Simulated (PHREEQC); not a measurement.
Part of a PHREEQC output (ion-association model, wateq4f.dat) (species under 1e-09 mol/kgw left out):

```
Initial solution 1.

-----------------------------Solution composition------------------------------

	Elements           Molality       Moles

	Cl                4.204e-03   4.204e-03
	Fe(3)             1.200e-03   1.200e-03
	Mg                2.400e-04   2.400e-04
	Na                4.400e-05   4.400e-05
	S(6)              2.400e-04   2.400e-04

----------------------------Description of solution----------------------------

                                       pH  =   2.847      Charge balance
                                       pe  =   4.000
                        Activity of water  =   1.000
                 Ionic strength (mol/kgw)  =   6.287e-03
                       Mass of water (kg)  =   1.000e+00
                 Total alkalinity (eq/kg)  =  -2.960e-03
                       Temperature (°C)  =  25.00
                  Electrical balance (eq)  =  -3.681e-17
 Percent error, 100*(Cat-|An|)/(Cat+|An|)  =  -0.00
                               Iterations  =  10
                                  Total H  = 1.110150e+02
                                  Total O  = 5.550816e+01

----------------------------Distribution of species----------------------------

                                               Log       Log       Log    mole V
   Species          Molality    Activity  Molality  Activity     Gamma  cm³/mol

   H+              1.533e-03   1.422e-03    -2.814    -2.847    -0.033      0.00
   H2O             5.551e+01   9.999e-01     1.744    -0.000     0.000     18.07
Cl            4.204e-03
   Cl-             4.186e-03   3.844e-03    -2.378    -2.415    -0.037     (0)
   FeCl+2          1.747e-05   1.256e-05    -4.758    -4.901    -0.143     (0)
   FeCl2+          2.347e-07   2.157e-07    -6.630    -6.666    -0.037     (0)
Fe(3)         1.200e-03
   FeOH+2          6.831e-04   4.913e-04    -3.166    -3.309    -0.143     (0)
   Fe+3            2.134e-04   1.082e-04    -3.671    -3.966    -0.295     (0)
   Fe(OH)2+        1.241e-04   1.144e-04    -3.906    -3.942    -0.035     (0)
   FeSO4+          1.073e-04   9.884e-05    -3.969    -4.005    -0.036     (0)
   Fe2(OH)2+4      2.493e-05   6.497e-06    -4.603    -5.187    -0.584     (0)
   FeCl+2          1.747e-05   1.256e-05    -4.758    -4.901    -0.143     (0)
   Fe3(OH)4+5      1.270e-06   1.553e-07    -5.896    -6.809    -0.913     (0)
   FeHSO4+2        5.267e-07   3.763e-07    -6.278    -6.424    -0.146     (0)
   FeCl2+          2.347e-07   2.157e-07    -6.630    -6.666    -0.037     (0)
   Fe(SO4)2-       1.959e-07   1.801e-07    -6.708    -6.744    -0.037     (0)
   Fe(OH)3         1.035e-08   1.036e-08    -7.985    -7.984     0.001     (0)
Mg            2.400e-04
   Mg+2            2.367e-04   1.714e-04    -3.626    -3.766    -0.140     (0)
   MgSO4           3.341e-06   3.346e-06    -5.476    -5.475     0.001     (0)
Na            4.400e-05
   Na+             4.398e-05   4.047e-05    -4.357    -4.393    -0.036     (0)
   NaSO4-          1.833e-08   1.690e-08    -7.737    -7.772    -0.035     (0)
S(6)          2.400e-04
   SO4-2           1.159e-04   8.330e-05    -3.936    -4.079    -0.143     (0)
   FeSO4+          1.073e-04   9.884e-05    -3.969    -4.005    -0.036     (0)
   HSO4-           1.252e-05   1.152e-05    -4.903    -4.939    -0.036     (0)
   MgSO4           3.341e-06   3.346e-06    -5.476    -5.475     0.001     (0)
   FeHSO4+2        5.267e-07   3.763e-07    -6.278    -6.424    -0.146     (0)
   Fe(SO4)2-       1.959e-07   1.801e-07    -6.708    -6.744    -0.037     (0)
   NaSO4-          1.833e-08   1.690e-08    -7.737    -7.772    -0.035     (0)

------------------------------Saturation indices-------------------------------

  Phase               SI** log IAP   log K(298 K,   1 atm)

  Brucite         -14.91      1.93   16.84  Mg(OH)2
  Epsomite         -5.71     -7.85   -2.14  MgSO4:7H2O
  Fe(OH)2.7Cl.3     6.04      3.00   -3.04  Fe(OH)2.7Cl0.3
  Fe(OH)3(a)       -0.32      4.58    4.89  Fe(OH)3
  Goethite          5.58      4.58   -1.00  FeOOH
  H2(g)           -13.69    -16.84   -3.15  H2
  H2O(g)           -1.51     -0.00    1.51  H2O
  Halite           -8.39     -6.81    1.58  NaCl
  Hematite         13.16      9.15   -4.01  Fe2O3
  Jarosite-Na      -2.09     -7.37   -5.28  NaFe3(SO4)2(OH)6
  JarositeH        -0.43     -5.82   -5.39  (H3O)Fe3(SO4)2(OH)6
  Maghemite         2.77      9.15    6.39  Fe2O3
  Mirabilite      -11.75    -12.87   -1.11  Na2SO4:10H2O
  O2(g)           -55.80    -58.69   -2.89  O2
  Thenardite      -12.69    -12.87   -0.18  Na2SO4

**For a gas, SI = log10(fugacity). Fugacity = pressure * phi / 1 atm.
  For ideal gases, phi = 1.
```

Task: What share of the Fe does its main species hold, and what mean charge does dissolved Fe carry?

Result: FeOH+2 holds 57 % of the Fe; over all its species the charge per Fe is 1.98.

No solid was allowed to form. Saturation is exceeded, for instance for Hematite (slow to form), Goethite (slow to form); the values hold only as long as no solid forms. Rows of some solids may be left out of the saturation table. The pe isn't typed and stays at its default of 4, so the indices of metals, sulfur and redox gases mean little.
